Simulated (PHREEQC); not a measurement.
PHREEQC input (Pitzer model, pitzer.dat):

```
SOLUTION 1
  temp 25
  units mol/kgw
  pH 7 charge
  Cl 0.62
  Na 0.71
  S(6) 0.045
END
```

Output (species under 1e-08 mol/kgw left out):

```
Initial solution 1.

-----------------------------Solution composition------------------------------

	Elements           Molality       Moles

	Cl                6.200e-01   6.200e-01
	Na                7.100e-01   7.100e-01
	S(6)              4.500e-02   4.500e-02

----------------------------Description of solution----------------------------

                                       pH  =   7.021      Charge balance
                                       pe  =   4.000
    Specific Conductance (µS/cm,  25°C)  = 58333
                        Density (g/cm³)  =   1.02706
                               Volume (L)  =   1.01516
                        Activity of water  =   0.978
                 Ionic strength (mol/kgw)  =   7.550e-01
                       Mass of water (kg)  =   1.000e+00
                 Total alkalinity (eq/kg)  =   1.591e-17
                       Temperature (°C)  =  25.00
                  Electrical balance (eq)  =  -2.877e-12
 Percent error, 100*(Cat-|An|)/(Cat+|An|)  =  -0.00
                               Iterations  =  10
                         Gamma iterations  =   4
                      Osmotic coefficient  =   0.90411
                         Density of water  =   0.99704
                                  Total H  = 1.110124e+02
                                  Total O  = 5.568622e+01

----------------------------Distribution of species----------------------------

                                                    MacInnes  MacInnes
                                MacInnes       Log       Log       Log    mole V
   Species          Molality    Activity  Molality  Activity     Gamma  cm³/mol

   OH-             1.782e-07   1.039e-07    -6.749    -6.983    -0.234     -2.50
   H+              1.188e-07   9.521e-08    -6.925    -7.021    -0.096      0.00
   H2O             5.551e+01   9.779e-01     1.744    -0.010     0.000     18.07
Cl            6.200e-01
   Cl-             6.200e-01   3.853e-01    -0.208    -0.414    -0.207     18.83
Na            7.100e-01
   Na+             7.100e-01   4.875e-01    -0.149    -0.312    -0.163     -0.45
S(6)          4.500e-02
   SO4-2           4.500e-02   4.082e-03    -1.347    -2.389    -1.042     18.60
   HSO4-           5.941e-08   3.702e-08    -7.226    -7.432    -0.205     41.00

------------------------------Saturation indices-------------------------------

  Phase               SI** log IAP   log K(298 K,   1 atm)

  H2O(g)           -1.51     -0.01    1.50  H2O
  Halite           -2.31     -0.73    1.58  NaCl
  Mirabilite       -1.87     -3.11   -1.24  Na2SO4:10H2O
  Thenardite       -2.71     -3.01   -0.30  Na2SO4

**For a gas, SI = log10(fugacity). Fugacity = pressure * phi / 1 atm.
  For ideal gases, phi = 1.
```

Precipitation was switched off in this run. Rows of some solids may be left out of the saturation table. The pe isn't typed and stays at its default of 4, so the indices of metals, sulfur and redox gases mean little.
